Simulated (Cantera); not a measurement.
Source: NASA polynomial tables (part measured, part estimated), evaluated in Cantera. Values are per mole of reaction as written; species without (g) are pure solids or liquids, kept so even where they would boil at 1 bar.

Question: Between 300 and 1948 K, where is each reaction favourable under standard conditions?
- 3 SiF₄(g) + 2 Si₂N₂O → 4 NF₃(g) + O₂(g) + 7 Si

Answer: 
- 3 SiF₄(g) + 2 Si₂N₂O → 4 NF₃(g) + O₂(g) + 7 Si: ΔG° is 6081 kJ at 300 K and 5297 kJ at 1948 K; it stays positive (K < 1). ΔH° is 6561 kJ and ΔS° 649 J/K at 1948 K.
